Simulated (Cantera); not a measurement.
# Stirred combustor or abatement burner

A perfectly stirred reactor is fed with 2.16 % C2H6, 14.8 % O2, 83.0 % N2, equivalence ratio 0.51, at 5.00 bar; it is adiabatic with a 698 K inlet, and is followed from long to short residence time, starting on the burning branch (τ in s: 0.037, 0.017, 0.0078, 0.0036, 0.0016, 0.00075, 0.00035, 0.00016, 7.3e-05, 3.4e-05, 1.5e-05, 7.1e-06, 3.3e-06).

Model: GRI-Mech 3.0 (53 species, 325 reactions), integrated in Cantera.

```csv
τ (s),T (K),x C2H6,x O2,x O,x NO,x HCN,x OH
0.037,1566,3.22e-6,0.0720,2.74e-5,3.62e-6,2.04e-9,0.000254
0.017,1563,5.49e-6,0.0721,4.40e-5,3.47e-6,2.88e-9,0.000314
0.0078,1559,9.43e-6,0.0723,6.98e-5,2.99e-6,3.64e-9,0.000384
0.0036,1551,1.64e-5,0.0728,0.000107,2.28e-6,4.24e-9,0.000456
0.0016,1536,3.09e-5,0.0736,0.000156,1.48e-6,4.96e-9,0.000517
0.00075,1507,6.50e-5,0.0755,0.000188,7.62e-7,6.27e-9,0.000504
0.00035,698,0.0216,0.148,<1e-12,<1e-12,<1e-12,<1e-12
0.00016,698,0.0216,0.148,<1e-12,<1e-12,<1e-12,<1e-12
7.3e-5,698,0.0216,0.148,<1e-12,<1e-12,<1e-12,<1e-12
3.4e-5,698,0.0216,0.148,<1e-12,<1e-12,<1e-12,<1e-12
1.5e-5,698,0.0216,0.148,<1e-12,<1e-12,<1e-12,<1e-12
7.1e-6,698,0.0216,0.148,<1e-12,<1e-12,<1e-12,<1e-12
3.3e-6,698,0.0216,0.148,<1e-12,<1e-12,<1e-12,<1e-12
```
x: mole fraction; the columns are a selection and need not sum to one.
